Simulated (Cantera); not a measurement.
A perfectly stirred reactor is fed with 2.01 % C2H4, 7.54 % O2, 90.5 % N2, equivalence ratio 0.80, at 5.00 bar; it is adiabatic with a 598 K inlet, and is followed from long to short residence time, starting on the burning branch (τ in s: 0.13, 0.051, 0.02, 0.0077, 0.003, 0.0012, 0.00045, 0.00018, 6.9e-05, 2.7e-05, 1e-05, 4e-06).

Computed with Cantera and GRI-Mech 3.0 (53 species, 325 reactions). GRI-Mech 3.0 was tuned for natural gas; its chemistry of ethylene as a main component is partial and can be far from experiment.

Question: Predict: blow-out, bracketed by the residence times tried; x(C2H4) at τ = 0.130 s; x(O2) at τ = 0.130 s; x(OH) at τ = 0.130 s; x(HCO) at τ = 0.130 s; x(H2O) at τ = 0.130 s; x(C2H4) at τ = 0.450 ms; x(O2) at τ = 0.450 ms.

Answer: 
- blow-out, bracketed by the residence times tried: burning at 7.70 ms, out at 3.00 ms
- x(C2H4) at τ = 0.130 s: 1.38e-5
- x(O2) at τ = 0.130 s: 0.0153
- x(OH) at τ = 0.130 s: 6.57e-5
- x(HCO) at τ = 0.130 s: 4.65e-9
- x(H2O) at τ = 0.130 s: 0.0401
- x(C2H4) at τ = 0.450 ms: 0.0201
- x(O2) at τ = 0.450 ms: 0.0754
